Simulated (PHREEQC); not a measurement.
Part of a PHREEQC output (ion-association model, phreeqc.dat) (species under 1e-09 mol/kgw left out):

```
Initial solution 1.

-----------------------------Solution composition------------------------------

	Elements           Molality       Moles

	Mg                2.700e-02   2.700e-02
	S(6)              2.700e-02   2.700e-02

----------------------------Description of solution----------------------------

                                       pH  =   6.827      Charge balance
                                       pe  =   4.000
    Specific Conductance (µS/cm,  25°C)  = 3093
                        Density (g/cm³)  =   1.00031
                               Volume (L)  =   1.00294
                        Activity of water  =   0.999
                 Ionic strength (mol/kgw)  =   6.288e-02
                       Mass of water (kg)  =   1.000e+00
                 Total alkalinity (eq/kg)  =  -4.497e-18
                       Temperature (°C)  =  25.00
                  Electrical balance (eq)  =   1.065e-14
 Percent error, 100*(Cat-|An|)/(Cat+|An|)  =   0.00
                               Iterations  =   6
                                  Total H  = 1.110124e+02
                                  Total O  = 5.561422e+01

----------------------------Distribution of species----------------------------

                                               Log       Log       Log    mole V
   Species          Molality    Activity  Molality  Activity     Gamma  cm³/mol

   H+              1.763e-07   1.488e-07    -6.754    -6.827    -0.073      0.00
   OH-             8.540e-08   6.795e-08    -7.069    -7.168    -0.099     -3.83
   H2O             5.551e+01   9.993e-01     1.744    -0.000     0.000     18.07
Mg            2.700e-02
   Mg+2            1.572e-02   7.194e-03    -1.804    -2.143    -0.339    -21.26
   MgSO4           1.128e-02   1.144e-02    -1.948    -1.941     0.006      5.84
   MgOH+           2.124e-07   1.754e-07    -6.673    -6.756    -0.083     (0)
S(6)          2.700e-02
   SO4-2           1.572e-02   6.786e-03    -1.804    -2.168    -0.365     15.34
   MgSO4           1.128e-02   1.144e-02    -1.948    -1.941     0.006      5.84
   HSO4-           1.216e-07   9.820e-08    -6.915    -7.008    -0.093     40.48

------------------------------Saturation indices-------------------------------

  Phase               SI** log IAP   log K(298 K,   1 atm)

  H2(g)           -21.70    -24.80   -3.10  H2
  H2O(g)           -1.50     -0.00    1.50  H2O
  O2(g)           -39.88    -42.77   -2.89  O2

**For a gas, SI = log10(fugacity). Fugacity = pressure * phi / 1 atm.
  For ideal gases, phi = 1.
```

Task: What share of the Mg does its main species hold, and what mean charge does dissolved Mg carry?

Result: Mg+2 holds 58 % of the Mg; over all its species the charge per Mg is 1.16.

Precipitation was switched off in this run. Species that the database lacks are ignored. Rows of some solids may be left out of the saturation table. The pe isn't typed and stays at its default of 4, so the indices of metals, sulfur and redox gases mean little.
